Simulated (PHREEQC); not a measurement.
Part of a PHREEQC output (ion-association model, wateq4f.dat) (species under 1e-09 mol/kgw left out):

```
Initial solution 1.

-----------------------------Solution composition------------------------------

	Elements           Molality       Moles

	As(5)             2.000e-03   2.000e-03
	F                 8.600e-05   8.600e-05
	Na                8.600e-05   8.600e-05
	Ni                9.600e-04   9.600e-04
	S(6)              9.600e-04   9.600e-04

----------------------------Description of solution----------------------------

                                       pH  =   2.860      Charge balance
                                       pe  =   4.000
                        Activity of water  =   1.000
                 Ionic strength (mol/kgw)  =   5.030e-03
                       Mass of water (kg)  =   1.000e+00
                 Total alkalinity (eq/kg)  =  -2.000e-03
                       Temperature (°C)  =  20.00
                  Electrical balance (eq)  =   6.653e-15
 Percent error, 100*(Cat-|An|)/(Cat+|An|)  =   0.00
                               Iterations  =   9
                                  Total H  = 1.110184e+02
                                  Total O  = 5.551806e+01

----------------------------Distribution of species----------------------------

                                               Log       Log       Log    mole V
   Species          Molality    Activity  Molality  Activity     Gamma  cm³/mol

   H+              1.477e-03   1.379e-03    -2.831    -2.860    -0.030      0.00
   H2O             5.551e+01   9.999e-01     1.744    -0.000     0.000     18.05
As(5)         2.000e-03
   H2AsO4-         1.609e-03   1.492e-03    -2.793    -2.826    -0.033     (0)
   H3AsO4          3.908e-04   3.912e-04    -3.408    -3.408     0.001     (0)
   HAsO4-2         9.897e-08   7.321e-08    -7.004    -7.135    -0.131     (0)
F             8.600e-05
   HF              5.446e-05   5.452e-05    -4.264    -4.263     0.001     (0)
   F-              3.110e-05   2.881e-05    -4.507    -4.540    -0.033     (0)
   NiF+            4.064e-07   3.769e-07    -6.391    -6.424    -0.033     (0)
   H2F2            9.247e-09   9.258e-09    -8.034    -8.033     0.001     (0)
   HF2-            6.239e-09   5.781e-09    -8.205    -8.238    -0.033     (0)
   NaF             1.318e-09   1.319e-09    -8.880    -8.880     0.001     (0)
Na            8.600e-05
   Na+             8.575e-05   7.958e-05    -4.067    -4.099    -0.032     (0)
   NaSO4-          2.497e-07   2.321e-07    -6.603    -6.634    -0.032     (0)
   NaF             1.318e-09   1.319e-09    -8.880    -8.880     0.001     (0)
Ni            9.600e-04
   Ni+2            8.862e-04   6.555e-04    -3.052    -3.183    -0.131     (0)
   NiSO4           7.343e-05   7.352e-05    -4.134    -4.134     0.001     (0)
   NiF+            4.064e-07   3.769e-07    -6.391    -6.424    -0.033     (0)
   Ni(SO4)2-2      3.351e-09   2.479e-09    -8.475    -8.606    -0.131     (0)
S(6)          9.600e-04
   SO4-2           8.083e-04   6.009e-04    -3.092    -3.221    -0.129     (0)
   HSO4-           7.804e-05   7.242e-05    -4.108    -4.140    -0.032     (0)
   NiSO4           7.343e-05   7.352e-05    -4.134    -4.134     0.001     (0)
   NaSO4-          2.497e-07   2.321e-07    -6.603    -6.634    -0.032     (0)
   Ni(SO4)2-2      3.351e-09   2.479e-09    -8.475    -8.606    -0.131     (0)

------------------------------Saturation indices-------------------------------

  Phase               SI** log IAP   log K(293 K,   1 atm)

  As2O5(cr)       -15.14     -6.82    8.32  As2O5
  Bunsenite       -10.21      2.54   12.75  NiO
  H2(g)           -13.72    -16.85   -3.13  H2
  H2O(g)           -1.64     -0.00    1.64  H2O
  Mirabilite      -10.07    -11.42   -1.35  Na2SO4:10H2O
  Morenosite       -4.01     -6.40   -2.40  NiSO4:7H2O
  Ni(OH)2          -7.88      2.54   10.42  Ni(OH)2
  Ni3(AsO4)2:8H2O -16.00    -41.51  -25.51  Ni3(AsO4)2:8H2O
  Ni4(OH)6SO4     -30.79      1.21   32.00  Ni4(OH)6SO4
  O2(g)           -57.47    -60.32   -2.85  O2
  Retgersite       -4.35     -6.40   -2.05  NiSO4:6H2O
  Thenardite      -11.25    -11.42   -0.17  Na2SO4

**For a gas, SI = log10(fugacity). Fugacity = pressure * phi / 1 atm.
  For ideal gases, phi = 1.
```

What share of the F does its main species hold, and what mean charge does dissolved F carry?

HF holds 63 % of the F; over all its species the charge per F is -0.36.

No solid was allowed to form. Species that the database lacks are ignored. The database has no arsenate complexes of Ni. Rows of some solids may be left out of the saturation table. The pe isn't typed and stays at its default of 4, so the indices of metals, sulfur and redox gases mean little.
